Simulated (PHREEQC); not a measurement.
PHREEQC input (ion-association model, wateq4f.dat):

```
SOLUTION 1
  temp 92
  units mmol/kgw
  pH 7 charge
  Cl 100
  Ca 50
END
```

Output:

```
Initial solution 1.

-----------------------------Solution composition------------------------------

	Elements           Molality       Moles

	Ca                5.000e-02   5.000e-02
	Cl                1.000e-01   1.000e-01

----------------------------Description of solution----------------------------

                                       pH  =   6.171      Charge balance
                                       pe  =   4.000
                        Activity of water  =   0.997
                 Ionic strength (mol/kgw)  =   1.500e-01
                       Mass of water (kg)  =   1.000e+00
                 Total alkalinity (eq/kg)  =   1.791e-14
                       Temperature (°C)  =  92.00
                  Electrical balance (eq)  =   6.102e-14
 Percent error, 100*(Cat-|An|)/(Cat+|An|)  =   0.00
                               Iterations  =   4
                                  Total H  = 1.110124e+02
                                  Total O  = 5.550622e+01

----------------------------Distribution of species----------------------------

                                               Log       Log       Log    mole V
   Species          Molality    Activity  Molality  Activity     Gamma  cm³/mol

   H+              8.563e-07   6.738e-07    -6.067    -6.171    -0.104      0.00
   OH-             8.514e-07   5.947e-07    -6.070    -6.226    -0.156     (0)
   H2O             5.551e+01   9.974e-01     1.744    -0.001     0.000     18.69
Ca            5.000e-02
   Ca+2            5.000e-02   1.495e-02    -1.301    -1.825    -0.524     (0)
   CaOH+           4.924e-09   3.674e-09    -8.308    -8.435    -0.127     (0)
Cl            1.000e-01
   Cl-             1.000e-01   7.022e-02    -1.000    -1.154    -0.154     (0)
H(0)          3.601e-24
   H2              1.801e-24   1.864e-24   -23.745   -23.730     0.015     (0)
O(0)          1.042e-27
   O2              5.212e-28   5.395e-28   -27.283   -27.268     0.015     (0)

------------------------------Saturation indices-------------------------------

  Phase               SI** log IAP   log K(365 K,   1 atm)

  H2(g)           -20.34    -23.73   -3.39  H2
  H2O(g)           -0.10     -0.00    0.09  H2O
  O2(g)           -24.15    -27.27   -3.11  O2
  Portlandite      -8.12     10.52   18.63  Ca(OH)2

**For a gas, SI = log10(fugacity). Fugacity = pressure * phi / 1 atm.
  For ideal gases, phi = 1.
```

No solid was allowed to form. Species that the database lacks are ignored. At this temperature some constants are extrapolated from 25 °C, and those without enthalpy data are left unchanged. Rows of some solids may be left out of the saturation table. The pe isn't typed and stays at its default of 4, so the indices of metals, sulfur and redox gases mean little. Solids whose constants lack an enthalpy keep their 25 °C log K in the table.
